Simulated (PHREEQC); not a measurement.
Spent oxide etchant

Dissolve 0.083 mol/kgw NH4HF2, 0.00017 mol/kgw (NH4)2SiF6 and 0.052 mol/kgw H3BO3 at 25 °C. Closed to the air; pH follows from the charge balance.

The numbers come from PHREEQC with the ion-association model, wateq4f.dat.

Task: Give the saturation index SI = log(IAP/K) of Chalcedony (SiO2), Quartz (SiO2), SiO2(a) (SiO2), before anything precipitates. Which could form?

Result: Chalcedony -2.79; Quartz -2.36; SiO2(a) -3.63. All of them are undersaturated. (pH 4.80.)

SiF6-2 is the database's only silicon fluoride. Real BF4- forms and hydrolyses slowly; the run takes it at equilibrium.

A positive SI says that a solid can form, not how fast.
